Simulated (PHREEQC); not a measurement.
A solution holds 0.295 mol MgCl2 and 0.15 mol MgSO4 per kg of water, at 70 °C. Closed to the air; pH follows from the charge balance.

All values are PHREEQC results (Pitzer model, pitzer.dat), not measurements.

Problem. Give the saturation index SI = log(IAP/K) of Epsomite (MgSO4:7H2O), Kieserite (MgSO4:H2O), Hexahydrite (MgSO4:6H2O), before anything precipitates. Which could form?

Solution. Epsomite -1.87; Kieserite -2.18; Hexahydrite -1.77. All of them are undersaturated.

Constants without temperature data keep their 25 °C values here.

A positive SI says that a solid can form, not how fast.
